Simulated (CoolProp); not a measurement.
A single-stage vapour-compression cycle with the fluid: evaporating at 281.15 K (dew point), condensing at 326.15 K (bubble point), superheat 10 K, subcooling 2 K, compressor efficiency 0.8, no pressure losses. The same conditions are run with several fluids, on thermodynamics alone (safety and materials aside).

Values from CoolProp's reference Helmholtz-energy equation of state of each fluid (isopentane: Lemmon 2006; propylene: Lemmon 2013; R1132(E): Akasaka 2024; cis-2-butene: Lemmon 2005; isobutane: Bücker 2006; c-C4F8 (RC318): Platzer 1990). The equations of Platzer and Polt are older, rougher fits.

Task: Rank isopentane, propylene, R1132(E), cis-2-butene, isobutane, c-C4F8 (RC318) by cooling COP, highest first.

Result: cis-2-butene (4.28), isopentane (4.22), isobutane (4.06), propylene (3.78), c-C4F8 (RC318) (3.65), R1132(E) (3.54)

| fluid | pressure ratio | discharge temperature (K) | refrigerating effect (kJ/kg) | volumetric capacity (kJ/m³) |
|---|---|---|---|---|
| isopentane | 4.65 | 333.0 | 275 | 405 |
| propylene | 2.97 | 351.0 | 265 | 3880 |
| R1132(E) | 3.10 | 359.0 | 167 | 5390 |
| cis-2-butene | 4.06 | 347.7 | 327 | 939 |
| isobutane | 3.57 | 336.2 | 257 | 1360 |
| c-C4F8 (RC318) | 4.02 | 326.1 | 70.8 | 1080 |

The compression ends wet for: c-C4F8 (RC318).
